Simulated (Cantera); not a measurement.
Cantera run:

```python
import numpy as np
import cantera as ct

gas_names = """
    C CN CO CO2 C2 CCN CNC C2N2 C2O C3 C3O2 C4 C4N2 C5 N NCO NO NO2 NO3 N2 N2O O O2 O3 Si SiC SiC2 SiN
    SiO SiO2 Si2 Si2C Si2N Si3
""".split()
cond_names = """
    C(gr) Si(cr) Si(L) SiC(b) SiO2(Lqz) SiO2(hqz) SiO2(L) Si2N2O(s) Si3N4(a)
""".split()


# ... load() reads the species with a 1 bar reference pressure and builds the phases ...
atoms = {
    'SiC': {'Si': 1, 'C': 1},
    'N2O': {'N': 2, 'O': 1},
    'N2': {'N': 2},
}
top_T = {'C(gr)': 4500, 'SiC(b)': 3050, 'Si2N2O(s)': 2100, 'Si3N4(a)': 2400}  # K; cautious upper limits of use, not melting points


# ... equilibrate(T, P, feed) seeds the gas with the atoms and calls Mixture.equilibrate('TP', solver="vcs", rtol=1e-11, max_steps=5000) ...
results = []
feed = {'SiC': 1, 'N2O': 0.24, 'N2': 4.7}  # mol
for P in [0.1, 1.5, 22, 320, 4600, 68000, 1000000]:
    for T in [1173, 1223, 1273, 1323, 1373, 1423, 1473, 1523, 1573, 1623, 1673, 1723]:
        mix = equilibrate(T, P, feed)
        results.append((T, P, feed, dict(zip(mix.species_names, mix.species_moles))))

for T, P, feed, n in results:
    print(f"{T:7g} {P:10.4g}  " + (" + ".join(c for c in cond_names if n.get(c, 0) > 1e-12) or "gas only"))
```

It prints:

```
   1173        0.1  SiC(b) + Si2N2O(s)
   1223        0.1  SiC(b) + Si2N2O(s)
   1273        0.1  SiC(b) + Si2N2O(s)
   1323        0.1  SiC(b)
   1373        0.1  SiC(b)
   1423        0.1  SiC(b)
   1473        0.1  SiC(b)
   1523        0.1  SiC(b)
   1573        0.1  SiC(b)
   1623        0.1  SiC(b)
   1673        0.1  SiC(b)
   1723        0.1  SiC(b)
   1173        1.5  C(gr) + SiC(b) + Si2N2O(s)
   1223        1.5  SiC(b) + Si2N2O(s)
   1273        1.5  SiC(b) + Si2N2O(s)
   1323        1.5  SiC(b) + Si2N2O(s)
   1373        1.5  SiC(b) + Si2N2O(s)
   1423        1.5  SiC(b)
   1473        1.5  SiC(b)
   1523        1.5  SiC(b)
   1573        1.5  SiC(b)
   1623        1.5  SiC(b)
   1673        1.5  SiC(b)
   1723        1.5  SiC(b)
   1173         22  C(gr) + SiC(b) + Si2N2O(s)
   1223         22  C(gr) + SiC(b) + Si2N2O(s)
   1273         22  C(gr) + SiC(b) + Si2N2O(s)
   1323         22  SiC(b) + Si2N2O(s)
   1373         22  SiC(b) + Si2N2O(s)
   1423         22  SiC(b) + Si2N2O(s)
   1473         22  SiC(b) + Si2N2O(s)
   1523         22  SiC(b) + Si2N2O(s)
   1573         22  SiC(b)
   1623         22  SiC(b)
   1673         22  SiC(b)
   1723         22  SiC(b)
   1173        320  C(gr) + Si2N2O(s) + Si3N4(a)
   1223        320  C(gr) + Si2N2O(s) + Si3N4(a)
   1273        320  C(gr) + Si2N2O(s) + Si3N4(a)
   1323        320  C(gr) + SiC(b) + Si2N2O(s)
   1373        320  C(gr) + SiC(b) + Si2N2O(s)
   1423        320  C(gr) + SiC(b) + Si2N2O(s)
   1473        320  SiC(b) + Si2N2O(s)
   1523        320  SiC(b) + Si2N2O(s)
   1573        320  SiC(b) + Si2N2O(s)
   1623        320  SiC(b) + Si2N2O(s)
   1673        320  SiC(b) + Si2N2O(s)
   1723        320  SiC(b)
   1173       4600  C(gr) + Si2N2O(s) + Si3N4(a)
   1223       4600  C(gr) + Si2N2O(s) + Si3N4(a)
   1273       4600  C(gr) + Si2N2O(s) + Si3N4(a)
   1323       4600  C(gr) + Si2N2O(s) + Si3N4(a)
   1373       4600  C(gr) + Si2N2O(s) + Si3N4(a)
   1423       4600  C(gr) + Si2N2O(s) + Si3N4(a)
   1473       4600  C(gr) + SiC(b) + Si2N2O(s)
   1523       4600  C(gr) + SiC(b) + Si2N2O(s)
   1573       4600  C(gr) + SiC(b) + Si2N2O(s)
   1623       4600  SiC(b) + Si2N2O(s)
   1673       4600  SiC(b) + Si2N2O(s)
   1723       4600  SiC(b) + Si2N2O(s)
   1173    6.8e+04  C(gr) + Si2N2O(s) + Si3N4(a)
   1223    6.8e+04  C(gr) + Si2N2O(s) + Si3N4(a)
   1273    6.8e+04  C(gr) + Si2N2O(s) + Si3N4(a)
   1323    6.8e+04  C(gr) + Si2N2O(s) + Si3N4(a)
   1373    6.8e+04  C(gr) + Si2N2O(s) + Si3N4(a)
   1423    6.8e+04  C(gr) + Si2N2O(s) + Si3N4(a)
   1473    6.8e+04  C(gr) + Si2N2O(s) + Si3N4(a)
   1523    6.8e+04  C(gr) + Si2N2O(s) + Si3N4(a)
   1573    6.8e+04  C(gr) + Si2N2O(s) + Si3N4(a)
   1623    6.8e+04  C(gr) + Si2N2O(s) + Si3N4(a)
   1673    6.8e+04  C(gr) + Si2N2O(s) + Si3N4(a)
   1723    6.8e+04  C(gr) + SiC(b) + Si2N2O(s)
   1173      1e+06  C(gr) + Si2N2O(s) + Si3N4(a)
   1223      1e+06  C(gr) + Si2N2O(s) + Si3N4(a)
   1273      1e+06  C(gr) + Si2N2O(s) + Si3N4(a)
   1323      1e+06  C(gr) + Si2N2O(s) + Si3N4(a)
   1373      1e+06  C(gr) + Si2N2O(s) + Si3N4(a)
   1423      1e+06  C(gr) + Si2N2O(s) + Si3N4(a)
   1473      1e+06  C(gr) + Si2N2O(s) + Si3N4(a)
   1523      1e+06  C(gr) + Si2N2O(s) + Si3N4(a)
   1573      1e+06  C(gr) + Si2N2O(s) + Si3N4(a)
   1623      1e+06  C(gr) + Si2N2O(s) + Si3N4(a)
   1673      1e+06  C(gr) + Si2N2O(s) + Si3N4(a)
   1723      1e+06  C(gr) + Si2N2O(s) + Si3N4(a)
```

Cantera equilibrium calculation (NASA polynomials, part measured and part estimated; ideal gas, pure solids and liquids). Mutual solubility and eutectic melting of coexisting phases are not modelled.
